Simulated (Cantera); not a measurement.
**Gas-phase reforming**

An isothermal, constant-pressure homogeneous reactor starts with CH4 : H2O : H2 : N2 = 1 : 0.86 : 1.8 : 0.011 (molar parts), at 2200 K and 555 Torr.

Detailed kinetics in Cantera: GRI-Mech 3.0 (53 species, 325 reactions).

```csv
t (s),x CH4,x H2O,x H2,x HO2,x CH3,x CH2O,x H2O2
0.000400,0.0169,0.161,0.705,8.44e-11,0.00236,7.08e-6,1.23e-10
0.00102,0.0102,0.132,0.729,6.09e-11,0.00146,3.68e-6,8.68e-11
0.00261,0.00751,0.0915,0.758,2.88e-11,0.00106,1.80e-6,4.06e-11
0.00666,0.00473,0.0494,0.788,8.39e-12,0.000658,6.05e-7,1.16e-11
0.0170,0.00248,0.0196,0.810,1.33e-12,0.000343,1.50e-7,1.81e-12
0.0434,0.00111,0.00475,0.820,<1e-12,0.000153,4.93e-8,<1e-12
0.111,0.000433,0.000343,0.824,<1e-12,5.99e-5,3.83e-8,<1e-12
0.283,0.000319,2.91e-6,0.824,<1e-12,4.42e-5,3.80e-8,<1e-12
0.722,0.000319,2.22e-6,0.824,<1e-12,4.41e-5,3.80e-8,<1e-12
1.84,0.000319,2.22e-6,0.824,<1e-12,4.41e-5,3.80e-8,<1e-12
4.71,0.000319,2.22e-6,0.824,<1e-12,4.41e-5,3.80e-8,<1e-12
12.0,0.000319,2.22e-6,0.824,<1e-12,4.41e-5,3.80e-8,<1e-12
30.7,0.000318,2.22e-6,0.824,<1e-12,4.40e-5,3.80e-8,<1e-12
78.3,0.000317,2.23e-6,0.824,<1e-12,4.38e-5,3.80e-8,<1e-12
200,0.000314,2.25e-6,0.824,<1e-12,4.34e-5,3.80e-8,<1e-12
```
x: mole fraction; the columns are a selection and need not sum to one.

Equilibrium at this temperature and pressure: CH4 0.000304, H2O 2.31e-6, H2 0.824, HO2 <1e-12, CH3 4.21e-5, CH2O 3.80e-8, H2O2 <1e-12 (gas phase only).
